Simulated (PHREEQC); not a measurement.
PHREEQC input (ion-association model, wateq4f.dat):

```
SOLUTION 1
  temp 20
  units mmol/kgw
  pH 7 charge
  F 6.5
  K 46
  Cl 4.7
  Li 4.7
END
```

Output (species under 1e-12 mol/kgw left out):

```
Initial solution 1.

-----------------------------Solution composition------------------------------

	Elements           Molality       Moles

	Cl                4.700e-03   4.700e-03
	F                 6.500e-03   6.500e-03
	K                 4.600e-02   4.600e-02
	Li                4.700e-03   4.700e-03

----------------------------Description of solution----------------------------

                                       pH  =  12.675      Charge balance
                                       pe  =   4.000
                        Activity of water  =   0.998
                 Ionic strength (mol/kgw)  =   5.070e-02
                       Mass of water (kg)  =   1.000e+00
                 Total alkalinity (eq/kg)  =   3.950e-02
                       Temperature (°C)  =  20.00
                  Electrical balance (eq)  =  -1.851e-14
 Percent error, 100*(Cat-|An|)/(Cat+|An|)  =  -0.00
                               Iterations  =   8
                                  Total H  = 1.110519e+02
                                  Total O  = 5.554572e+01

----------------------------Distribution of species----------------------------

                                               Log       Log       Log    mole V
   Species          Molality    Activity  Molality  Activity     Gamma  cm³/mol

   OH-             3.950e-02   3.207e-02    -1.403    -1.494    -0.091     (0)
   H2O             5.551e+01   9.983e-01     1.744    -0.001     0.000     18.05
Cl            4.700e-03
   Cl-             4.700e-03   3.823e-03    -2.328    -2.418    -0.090     (0)
F             6.500e-03
   F-              6.500e-03   5.277e-03    -2.187    -2.278    -0.091     (0)
   HF              1.512e-12   1.530e-12   -11.820   -11.815     0.005     (0)
K             4.600e-02
   K+              4.600e-02   3.741e-02    -1.337    -1.427    -0.090     (0)
Li            4.700e-03
   Li+             4.700e-03   3.919e-03    -2.328    -2.407    -0.079     (0)

------------------------------Saturation indices-------------------------------

  Phase               SI** log IAP   log K(293 K,   1 atm)

  H2(g)           -33.35    -36.48   -3.13  H2
  H2O(g)           -1.64     -0.00    1.64  H2O
  O2(g)           -18.21    -21.07   -2.85  O2

**For a gas, SI = log10(fugacity). Fugacity = pressure * phi / 1 atm.
  For ideal gases, phi = 1.
```

No solid was allowed to form. Complexes and solids missing from the database can't appear. Rows of some solids may be left out of the saturation table. The pe isn't typed and stays at its default of 4, so the indices of metals, sulfur and redox gases mean little.
